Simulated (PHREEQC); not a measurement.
Predominance of Fe at 40 °C: total Fe 4e-05 mol/kgw, in an inert sodium salt; pH is set by adding NaOH or an inert acid, and the ionic strength runs from 0.0011 to 0.45 mol/kgw over the map. No CO2 enters from the air. The second axis is pe, inside the stability field of water, with full redox equilibrium. The run lets Goethite, Magnetite precipitate or redissolve, and no other solid.  Each point names the form that holds most of the Fe.

Model: ion-association model, wateq4f.dat, run in PHREEQC.

Problem. At pe = 14, how does the predominant form change with pH (grid from 1 to 5, step 1)?

Solution. Fe+3 at pH 1; Goethite (solid) at pH 2 to 5.

Problem. At pe = 5, how does the predominant form change with pH (grid from 1 to 13, step 1)?

Solution. Fe+2 at pH 1 to 3; Goethite (solid) at pH 4 to 13.

Phases and species missing from the database can't appear, and slow reactions may keep a real system off this map. Constants without temperature data keep their 25 °C values here. Solid Fe(OH)2 and iron metal are not in the database.
